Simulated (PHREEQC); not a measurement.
PHREEQC input (ion-association model, wateq4f.dat):

```
SOLUTION 1
  temp 4.6
  units mol/kgw
  pH 7 charge
  S(6) 0.17596
  Cu(2) 0.12
  Mg 0.055
  Na 0.00192
  C(4) 1 CO2(g) -1
END
```

Output (species under 1e-10 mol/kgw left out):

```
Initial solution 1.

-----------------------------Solution composition------------------------------

	Elements           Molality       Moles

	C(4)              6.292e-03   6.292e-03  Equilibrium with CO2(g)
	Cu(2)             1.200e-01   1.200e-01
	Mg                5.500e-02   5.500e-02
	Na                1.920e-03   1.920e-03
	S(6)              1.760e-01   1.760e-01

----------------------------Description of solution----------------------------

                                       pH  =   4.053      Charge balance
                                       pe  =   4.000
                        Activity of water  =   0.995
                 Ionic strength (mol/kgw)  =   3.605e-01
                       Mass of water (kg)  =   1.000e+00
                 Total alkalinity (eq/kg)  =  -2.541e-15
                       Total CO2 (mol/kg)  =   6.292e-03
                       Temperature (°C)  =   4.60
                  Electrical balance (eq)  =   2.076e-14
 Percent error, 100*(Cat-|An|)/(Cat+|An|)  =   0.00
                               Iterations  =  11
                                  Total H  = 1.110130e+02
                                  Total O  = 5.622293e+01

----------------------------Distribution of species----------------------------

                                               Log       Log       Log    mole V
   Species          Molality    Activity  Molality  Activity     Gamma  cm³/mol

   H+              1.133e-04   8.846e-05    -3.946    -4.053    -0.108      0.00
   H2O             5.551e+01   9.954e-01     1.744    -0.002     0.000     18.02
C(4)          6.292e-03
   CO2             6.003e-03   6.522e-03    -2.222    -2.186     0.036     (0)
   CuHCO3+         2.548e-04   1.880e-04    -3.594    -3.726    -0.132     (0)
   HCO3-           3.083e-05   2.212e-05    -4.511    -4.655    -0.144     (0)
   MgHCO3+         3.416e-06   2.328e-06    -5.466    -5.633    -0.166     (0)
   CuCO3           5.773e-07   6.272e-07    -6.239    -6.203     0.036     (0)
   NaHCO3          1.453e-08   1.579e-08    -7.838    -7.802     0.036     (0)
Cu(2)         1.200e-01
   CuSO4           6.007e-02   6.527e-02    -1.221    -1.185     0.036     (0)
   Cu+2            5.967e-02   1.696e-02    -1.224    -1.770    -0.546     (0)
   CuHCO3+         2.548e-04   1.880e-04    -3.594    -3.726    -0.132     (0)
   CuOH+           2.801e-06   1.909e-06    -5.553    -5.719    -0.166     (0)
   Cu2(OH)2+2      6.109e-07   1.813e-07    -6.214    -6.742    -0.528     (0)
   CuCO3           5.773e-07   6.272e-07    -6.239    -6.203     0.036     (0)
   Cu(OH)2         4.130e-08   4.488e-08    -7.384    -7.348     0.036     (0)
Mg            5.500e-02
   Mg+2            2.971e-02   9.399e-03    -1.527    -2.027    -0.500     (0)
   MgSO4           2.529e-02   2.748e-02    -1.597    -1.561     0.036     (0)
   MgHCO3+         3.416e-06   2.328e-06    -5.466    -5.633    -0.166     (0)
Na            1.920e-03
   Na+             1.751e-03   1.270e-03    -2.757    -2.896    -0.139     (0)
   NaSO4-          1.693e-04   1.214e-04    -3.771    -3.916    -0.144     (0)
   NaHCO3          1.453e-08   1.579e-08    -7.838    -7.802     0.036     (0)
S(6)          1.760e-01
   SO4-2           9.025e-02   2.192e-02    -1.045    -1.659    -0.615     (0)
   CuSO4           6.007e-02   6.527e-02    -1.221    -1.185     0.036     (0)
   MgSO4           2.529e-02   2.748e-02    -1.597    -1.561     0.036     (0)
   HSO4-           1.810e-04   1.258e-04    -3.742    -3.900    -0.158     (0)
   NaSO4-          1.693e-04   1.214e-04    -3.771    -3.916    -0.144     (0)

------------------------------Saturation indices-------------------------------

  Phase               SI** log IAP   log K(277 K,   1 atm)

  Antlerite         0.94      9.23    8.29  Cu3(OH)4SO4
  Azurite          -3.82      1.59    5.41  Cu3(OH)2(CO3)2
  Brochantite       0.23     15.57   15.34  Cu4(OH)6SO4
  Brucite         -12.22      6.08   18.30  Mg(OH)2
  Chalcanthite     -0.72     -3.44   -2.72  CuSO4:5H2O
  CO2(g)           -1.00     -2.19   -1.19  CO2
  Cu(OH)2          -3.13      6.33    9.46  Cu(OH)2
  CuCO3            -3.30    -12.93   -9.63  CuCO3
  CuOCuSO4        -10.54      2.90   13.45  CuO:CuSO4
  CuSO4            -7.42     -3.43    3.99  CuSO4
  Epsomite         -1.41     -3.70   -2.29  MgSO4:7H2O
  H2(g)           -16.11    -19.16   -3.06  H2
  H2O(g)           -2.08     -0.00    2.08  H2O
  Langite          -3.36     15.56   18.92  Cu4(OH)6SO4:H2O
  Magnesite        -5.49    -13.19   -7.70  MgCO3
  Malachite        -2.25      3.96    6.21  Cu2(OH)2CO3
  Mirabilite       -5.34     -7.47   -2.14  Na2SO4:10H2O
  Nahcolite        -6.80     -7.55   -0.75  NaHCO3
  Natron          -14.82    -16.97   -2.16  Na2CO3:10H2O
  O2(g)           -58.42    -61.13   -2.71  O2
  Tenorite         -2.11      6.33    8.44  CuO
  Thenardite       -7.30     -7.45   -0.15  Na2SO4
  Thermonatrite   -17.23    -16.96    0.28  Na2CO3:H2O
  Trona           -24.68    -24.51    0.17  NaHCO3:Na2CO3:2H2O

**For a gas, SI = log10(fugacity). Fugacity = pressure * phi / 1 atm.
  For ideal gases, phi = 1.
```

Precipitation was switched off in this run. Complexes and solids missing from the database can't appear. Constants without temperature data keep their 25 °C values here. Rows of some solids may be left out of the saturation table. The pe isn't typed and stays at its default of 4, so the indices of metals, sulfur and redox gases mean little. Solids whose constants lack an enthalpy keep their 25 °C log K in the table.
